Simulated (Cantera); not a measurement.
## Reactions in the system Ca-F-S

Standard-state values (1 bar) from the NASA 1993 polynomials, evaluated with Cantera. Values are per mole of reaction as written; species without (g) are pure solids or liquids, kept so even where they would boil at 1 bar.

S + 3 CaF₂ = SF₆(g) + 3 Ca(g)

```tsv
T (K)	ΔH° (kJ)	ΔS° (J/K)	ΔG° (kJ)	log10 K	condensed phases
350	2987.0	507.3	2809.5	-419.28	S(s), CaF₂(s)
450	2977.3	482.8	2760.1	-320.37	S(l), CaF₂(s)
550	2969.3	466.8	2712.6	-257.62	S(l), CaF₂(s)
650	2962.1	454.7	2666.6	-214.28	S(l), CaF₂(s)
750	2955.2	444.8	2621.6	-182.58	S(l), CaF₂(s)
850	2947.6	435.3	2577.6	-158.40	S(l), CaF₂(s)
950	2939.0	425.7	2534.5	-139.36	S(l), CaF₂(s)
1050	2929.9	416.6	2492.4	-123.99	S(l), CaF₂(s)
```
